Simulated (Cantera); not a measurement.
Adiabatic ignition

An adiabatic, constant-volume homogeneous reactor starts with C₂H₄ : O₂ : N₂ = 1 : 3.66 : 13.8 (molar parts), at 1025 K and 3750 Torr.

Detailed kinetics in Cantera: GRI-Mech 3.0 (53 species, 325 reactions). GRI-Mech 3.0 was tuned for natural gas; its chemistry of ethylene as a main component is partial and can be far from experiment.

```
t (s)     T (K)  P (bar)  x C₂H₄    x O₂     x CH₃    x NO₂   x C₂H
--------  -----  -------  ------  ------  --------  -------  ------
9.00e-6    1025     5.00  0.0542   0.198    <1e-12   <1e-12  <1e-12
2.52e-5    1025     5.00  0.0542   0.198    <1e-12   <1e-12  <1e-12
7.08e-5    1025     5.00  0.0542   0.198    <1e-12   <1e-12  <1e-12
0.000199   1025     5.00  0.0542   0.198    <1e-12   <1e-12  <1e-12
0.000557   1025     5.00  0.0542   0.198    <1e-12   <1e-12  <1e-12
0.00156    1025     5.00  0.0542   0.198    <1e-12   <1e-12  <1e-12
0.00439    1025     5.00  0.0542   0.198    <1e-12   <1e-12  <1e-12
0.0123     1025     5.00  0.0542   0.198    <1e-12   <1e-12  <1e-12
0.0345     1025     5.00  0.0542   0.198  3.39e-12   <1e-12  <1e-12
0.0969     2889     14.4  <1e-12  0.0362    <1e-12  1.64e-5  <1e-12
0.272      2889     14.4  <1e-12  0.0362    <1e-12  1.64e-5  <1e-12
0.762      2889     14.4  <1e-12  0.0362    <1e-12  1.64e-5  <1e-12
2.14       2889     14.4  <1e-12  0.0362    <1e-12  1.64e-5  <1e-12
6.00       2889     14.4  <1e-12  0.0362    <1e-12  1.64e-5  <1e-12
```
x: mole fraction; the columns are a selection and need not sum to one.

```
Property                                                          Result
---------------------------------  -------------------------------------
time of steepest temperature rise                                76.0 ms
temperature at 6.00 s                                             2889 K
equilibrium temperature                                           2889 K
x(C₂H₄) at 6.00 s                  <1e-12 (gas-phase equilibrium <1e-12)
x(O₂) at 6.00 s                    0.0362 (gas-phase equilibrium 0.0362)
x(CH₃) at 6.00 s                   <1e-12 (gas-phase equilibrium <1e-12)
```
